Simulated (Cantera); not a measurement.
Cantera run:

```python
import numpy as np
import cantera as ct

gas_names = """
    C CF CF2 CF3 CF4 CH CHF3 CH2 CH2F2 CH3 CH3F CH4 C2 C2F2 C2F4 C2H C2HF C2H2,acetylene C2H2,vinylidene
    C2H3,vinyl C2H4 C2H5 C2H6 C3 C3H3,propargyl C3H4,allene C3H4,propyne C3H4,cyclo- C3H5,allyl
    C3H6,propylene C3H6,cyclo- C3H7,n-propyl C3H7,i-propyl C3H8 C4 C4H2 C4H4,1,3-cyclo- C4H6,butadiene
    C4H6,2-butyne C4H6,cyclo- C4H8,1-butene C4H8,cis2-buten C4H8,tr2-butene C4H8,isobutene C4H8,cyclo-
    C4H9,n-butyl C4H9,i-butyl C4H9,s-butyl C4H9,t-butyl C4H10,isobutane C4H10,n-butane C5 C5H6,1,3cyclo-
    C5H8,cyclo- C5H10,1-pentene C5H10,cyclo- C5H11,pentyl C5H11,t-pentyl C5H12,n-pentane C5H12,i-pentane
    CH3C(CH3)2CH3 C6H2 C6H5,phenyl C6H6 C6H10,cyclo- C6H12,1-hexene C6H12,cyclo- C6H13,n-hexyl
    C7H7,benzyl C7H8 C7H14,1-heptene C7H15,n-heptyl C7H16,n-heptane C8H8,styrene C8H10,ethylbenz
    C8H16,1-octene C8H17,n-octyl C8H18,isooctane C8H18,n-octane C9H19,n-nonyl C10H8,naphthale
    C10H21,n-decyl C12H9,o-bipheny C12H10,bipheny F F2 H HF H2 H2F2 H3F3 H4F4 H5F5 H6F6 H7F7
""".split()
cond_names = """
    C(gr) C6H6(L) C7H8(L) C8H18(L),n-octa
""".split()


def load(file, names, dense=False):
    # The tables refer to 1 bar. Condensed volumes are neglected.
    table = {s.name: s for s in ct.Species.list_from_file(file)}
    out = []
    for n in names:
        d = dict(table[n].input_data)
        d["thermo"] = dict(d["thermo"], **{"reference-pressure": 1e5})
        if dense:
            d["equation-of-state"] = {"model": "constant-volume", "density": "1e6 g/cm^3"}
        out.append(ct.Species.from_dict(d))
    return out


gas = ct.Solution(thermo="ideal-gas", species=load("nasa_gas.yaml", gas_names))
cond = {s.name: ct.Solution(thermo="fixed-stoichiometry", species=[s], name=s.name)
        for s in load("nasa_condensed.yaml", cond_names, dense=True)}
atoms = {
    'CF4': {'C': 1, 'F': 4},
    'H2': {'H': 2},
}
top_T = {'C(gr)': 4500}  # K; cautious upper limits of use, not melting points


def equilibrate(T, P, feed):
    n = {}
    for name, mol in feed.items():
        for a, k in atoms[name].items():
            n[a] = n.get(a, 0.0) + k * mol
    gas.TPX = T, P, n
    mass = sum(n.values()) * gas.mean_molecular_weight
    gas.equilibrate("TP")
    valid = [c for c in cond.values() if c.min_temp <= T <= top_T.get(c.name, c.max_temp)]
    mix = ct.Mixture([(gas, mass / gas.mean_molecular_weight)] + [(c, 0.0) for c in valid])
    mix.T, mix.P = T, P
    mix.equilibrate("TP", solver="vcs", rtol=1e-11, max_steps=5000)
    return mix


results = []
feed = {'CF4': 1, 'H2': 0.042}  # mol
T = 1725  # K
P = 13332.2  # Pa
mix = equilibrate(T, P, feed)
results.append((T, P, feed, dict(zip(mix.species_names, mix.species_moles))))
x = sorted(zip(gas.X, gas.species_names), reverse=True)
print(f"T = {T:g} K  P = {P:g} Pa  gas = {mix.phase_moles(0):.4g} mol")
print("   x: " + "  ".join(f"{s} {v:.3e}" for v, s in x if v > 1e-05))
print("   condensed (mol): " + ("  ".join(f"{mix.phase(i).name} {mix.phase_moles(i):.4g}"
      for i in range(1, mix.n_phases) if mix.phase_moles(i) > 1e-12) or "none"))
```

It prints:

```
T = 1725 K  P = 13332.2 Pa  gas = 1.064 mol
   x: CF4 9.183e-01  HF 7.891e-02  CF2 2.064e-03  CF3 5.195e-04  F 2.402e-04
   condensed (mol): C(gr) 0.01983
```

These are equilibrium values from Cantera (NASA tables, ideal gas, pure condensed phases), not measurements of a reactor. Gases not in the tables: C2F6 and larger saturated fluorocarbons.
